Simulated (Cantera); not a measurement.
Feed: 1 mol SiH4, a varied amount of CH4, 8.1 mol H2, equilibrated at 0.560 bar.

Cantera equilibrium calculation (NASA polynomials, part measured and part estimated; ideal gas, pure solids and liquids). Candidate condensed phases: C, C6H6, C7H8, C8H18, Si, SiC; 87 gas species. Mutual solubility and eutectic melting of coexisting phases are not modelled. Kinetics and transport are ignored.

**Question.** What condenses at these points (T in K, n(CH4) in mol): (2200, 0.99); (1300, 0.35); (2100, 0.35); (2400, 0.6); (1800, 1.1); (2400, 1.1)?

**Answer.** 
| T (K) | n(CH4) in mol | condensed phases | Si condensed (%) |
|---|---|---|---|
| 2200 | 0.99 | SiC | 98.8 |
| 1300 | 0.35 | Si + SiC | 100.0 |
| 2100 | 0.35 | Si + SiC | 99.4 |
| 2400 | 0.6 | Si + SiC | 92.5 |
| 1800 | 1.1 | C + SiC | 100.0 |
| 2400 | 1.1 | SiC | 98.0 |
